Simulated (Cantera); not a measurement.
An adiabatic, constant-pressure homogeneous reactor starts with C2H4 : O2 : N2 = 1 : 1.36 : 5.13 (molar parts), equivalence ratio 2.2, at 1700 K and 12.0 bar.

Detailed kinetics in Cantera: GRI-Mech 3.0 (53 species, 325 reactions). GRI-Mech 3.0 was tuned for natural gas; its chemistry of ethylene as a main component is partial and can be far from experiment. The pressure lies above the range GRI-Mech 3.0 was tuned for (to about 10 atm).

Question: Predict: time of steepest temperature rise; temperature at 2.00 s; equilibrium temperature; x(O2) at 2.00 s; x(H2) at 2.00 s.

Answer: 
```
Quantity                                                             Value
---------------------------------  ---------------------------------------
time of steepest temperature rise                                  1.64 µs
temperature at 2.00 s                                               2915 K
equilibrium temperature                                             2915 K
x(O2) at 2.00 s                    1.78e-5 (gas-phase equilibrium 1.78e-5)
x(H2) at 2.00 s                        0.146 (gas-phase equilibrium 0.146)
```
